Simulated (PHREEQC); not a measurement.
PHREEQC input (ion-association model, wateq4f.dat):

```
SOLUTION 1
  temp 10
  units mmol/kgw
  pH 7 charge
  N(5) 68.76
  Cu(2) 34
END
```

Output (species under 1e-12 mol/kgw left out):

```
Initial solution 1.

-----------------------------Solution composition------------------------------

	Elements           Molality       Moles

	Cu(2)             3.400e-02   3.400e-02
	N(5)              6.876e-02   6.876e-02

----------------------------Description of solution----------------------------

                                       pH  =   3.201      Charge balance
                                       pe  =   4.000
                        Activity of water  =   0.998
                 Ionic strength (mol/kgw)  =   1.028e-01
                       Mass of water (kg)  =   1.000e+00
                 Total alkalinity (eq/kg)  =  -7.600e-04
                       Temperature (°C)  =  10.00
                  Electrical balance (eq)  =   2.544e-11
 Percent error, 100*(Cat-|An|)/(Cat+|An|)  =   0.00
                               Iterations  =   9
                                  Total H  = 1.110132e+02
                                  Total O  = 5.571250e+01

----------------------------Distribution of species----------------------------

                                               Log       Log       Log    mole V
   Species          Molality    Activity  Molality  Activity     Gamma  cm³/mol

   H+              7.603e-04   6.292e-04    -3.119    -3.201    -0.082      0.00
   OH-             6.074e-12   4.641e-12   -11.217   -11.333    -0.117     (0)
   H2O             5.551e+01   9.982e-01     1.744    -0.001     0.000     18.02
Cu(2)         3.400e-02
   Cu+2            3.400e-02   1.378e-02    -1.469    -1.861    -0.392     (0)
   CuOH+           2.833e-07   2.186e-07    -6.548    -6.660    -0.113     (0)
   Cu2(OH)2+2      1.152e-08   4.358e-09    -7.939    -8.361    -0.422     (0)
   Cu(OH)2         7.077e-10   7.246e-10    -9.150    -9.140     0.010     (0)
N(5)          6.876e-02
   NO3-            6.876e-02   5.198e-02    -1.163    -1.284    -0.121     (0)

------------------------------Saturation indices-------------------------------

  Phase               SI** log IAP   log K(283 K,   1 atm)

  Cu(OH)2          -4.69      4.54    9.23  Cu(OH)2
  Cu2(OH)3NO3      -5.32      4.60    9.91  Cu2(OH)3NO3
  H2(g)           -14.40    -17.48   -3.08  H2
  H2O(g)           -1.92     -0.00    1.92  H2O
  O2(g)           -59.74    -62.51   -2.77  O2
  Tenorite         -3.67      4.54    8.21  CuO

**For a gas, SI = log10(fugacity). Fugacity = pressure * phi / 1 atm.
  For ideal gases, phi = 1.
```

This is a speciation only: nothing precipitates in the calculation. Species that the database lacks are ignored. Constants without temperature data keep their 25 °C values here. Rows of some solids may be left out of the saturation table. The pe isn't typed and stays at its default of 4, so the indices of metals, sulfur and redox gases mean little. Solids whose constants lack an enthalpy keep their 25 °C log K in the table.
